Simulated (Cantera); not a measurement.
A perfectly stirred reactor is fed with 3.25 % C₂H₄, 20.3 % O₂, 76.4 % N₂, at 230000 Pa; it is adiabatic with a 425 K inlet, and is followed from long to short residence time, starting on the burning branch (τ in s: 0.073, 0.031, 0.014, 0.0059, 0.0025, 0.0011, 0.00047, 0.0002, 8.8e-05).

Model: GRI-Mech 3.0 (53 species, 325 reactions), integrated in Cantera. GRI-Mech 3.0 was tuned for natural gas; its chemistry of ethylene as a main component is partial and can be far from experiment.

x: mole fraction; the columns are a selection and need not sum to one.

| τ (s) | T (K) | x C₂H₄ | x O₂ | x OH | x C₂H₆ | x C₂H |
|---|---|---|---|---|---|---|
| 0.073 | 1655 | 7.69e-6 | 0.106 | 0.000516 | 1.69e-11 | 6.11e-10 |
| 0.031 | 1652 | 1.27e-5 | 0.106 | 0.000668 | 5.03e-11 | 1.01e-9 |
| 0.014 | 1647 | 2.00e-5 | 0.106 | 0.000844 | 1.30e-10 | 1.56e-9 |
| 0.0059 | 1638 | 3.26e-5 | 0.106 | 0.00107 | 3.52e-10 | 2.39e-9 |
| 0.0025 | 1623 | [?] | 0.107 | [?] | 9.55e-10 | [?] |
| 0.0011 | 1599 | 8.85e-5 | 0.108 | 0.00157 | 2.73e-9 | 4.72e-9 |
| 0.00047 | 1556 | [?] | 0.110 | [?] | [?] | [?] |
| 0.00020 | 1469 | 0.000428 | 0.115 | 0.00154 | 1.02e-7 | 6.89e-9 |
| 8.8e-5 | 425 | 0.0325 | 0.203 | <1e-12 | <1e-12 | <1e-12 |

### Question
Fill in the missing entries.

### Answer

- 0.0025, x C₂H₄: 5.34e-5
- 0.0025, x OH: 0.00133
- 0.0025, x C₂H: 3.48e-9
- 0.00047, x C₂H₄: 0.000164
- 0.00047, x OH: 0.00173
- 0.00047, x C₂H₆: 1.07e-8
- 0.00047, x C₂H: 6.02e-9
